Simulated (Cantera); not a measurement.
# Adiabatic ignition

An adiabatic, constant-volume homogeneous reactor starts with C2H4 : O2 : N2 = 1 : 1.58 : 5.94 (molar parts), at 1450 K and 1.80 bar.

Detailed kinetics in Cantera: GRI-Mech 3.0 (53 species, 325 reactions). GRI-Mech 3.0 was tuned for natural gas; its chemistry of ethylene as a main component is partial and can be far from experiment. Above 3000 K some thermodynamic fits are extrapolated.

```json
[
 {"t (s)": "6.00e-6", "T (K)": "1450", "P (bar)": "1.80", "x C2H4": "0.117", "x O2": "0.185", "x HCO": "7.17e-9", "x NO": "<1e-12", "x C2H2": "3.80e-6", "x H2O": "1.26e-7", "x O": "1.42e-8"},
 {"t (s)": "2.00e-5", "T (K)": "1770", "P (bar)": "2.27", "x C2H4": "0.0729", "x O2": "0.138", "x HCO": "0.000390", "x NO": "4.20e-8", "x C2H2": "0.00489", "x H2O": "0.0243", "x O": "0.000467"},
 {"t (s)": "6.65e-5", "T (K)": "3066", "P (bar)": "4.53", "x C2H4": "<1e-12", "x O2": "0.000483", "x HCO": "1.61e-6", "x NO": "0.00137", "x C2H2": "<1e-12", "x H2O": "0.0823", "x O": "0.00144"},
 {"t (s)": "0.000221", "T (K)": "3059", "P (bar)": "4.53", "x C2H4": "<1e-12", "x O2": "0.000473", "x HCO": "1.61e-6", "x NO": "0.00201", "x C2H2": "<1e-12", "x H2O": "0.0819", "x O": "0.00142"},
 {"t (s)": "0.000736", "T (K)": "3059", "P (bar)": "4.52", "x C2H4": "<1e-12", "x O2": "0.000471", "x HCO": "1.61e-6", "x NO": "0.00209", "x C2H2": "<1e-12", "x H2O": "0.0818", "x O": "0.00142"},
 {"t (s)": "0.00245", "T (K)": "3059", "P (bar)": "4.52", "x C2H4": "<1e-12", "x O2": "0.000471", "x HCO": "1.61e-6", "x NO": "0.00209", "x C2H2": "<1e-12", "x H2O": "0.0818", "x O": "0.00142"},
 {"t (s)": "0.00815", "T (K)": "3059", "P (bar)": "4.52", "x C2H4": "<1e-12", "x O2": "0.000471", "x HCO": "1.61e-6", "x NO": "0.00209", "x C2H2": "<1e-12", "x H2O": "0.0818", "x O": "0.00142"},
 {"t (s)": "0.0271", "T (K)": "3059", "P (bar)": "4.52", "x C2H4": "<1e-12", "x O2": "0.000471", "x HCO": "1.61e-6", "x NO": "0.00209", "x C2H2": "<1e-12", "x H2O": "0.0818", "x O": "0.00142"},
 {"t (s)": "0.0903", "T (K)": "3059", "P (bar)": "4.52", "x C2H4": "<1e-12", "x O2": "0.000471", "x HCO": "1.61e-6", "x NO": "0.00209", "x C2H2": "<1e-12", "x H2O": "0.0818", "x O": "0.00142"},
 {"t (s)": "0.300", "T (K)": "3059", "P (bar)": "4.52", "x C2H4": "<1e-12", "x O2": "0.000471", "x HCO": "1.61e-6", "x NO": "0.00209", "x C2H2": "<1e-12", "x H2O": "0.0818", "x O": "0.00142"},
 {"t (s)": "1.00", "T (K)": "3059", "P (bar)": "4.52", "x C2H4": "<1e-12", "x O2": "0.000471", "x HCO": "1.61e-6", "x NO": "0.00209", "x C2H2": "<1e-12", "x H2O": "0.0818", "x O": "0.00142"}
]
```
x: mole fraction; the columns are a selection and need not sum to one.

```
Property                                                               Value
---------------------------------  -----------------------------------------
time of steepest temperature rise                                    21.9 µs
temperature at 1.00 s                                                 3059 K
equilibrium temperature                                               3059 K
x(C2H4) at 1.00 s                      <1e-12 (gas-phase equilibrium <1e-12)
x(O2) at 1.00 s                    0.000471 (gas-phase equilibrium 0.000471)
x(HCO) at 1.00 s                     1.61e-6 (gas-phase equilibrium 1.61e-6)
```
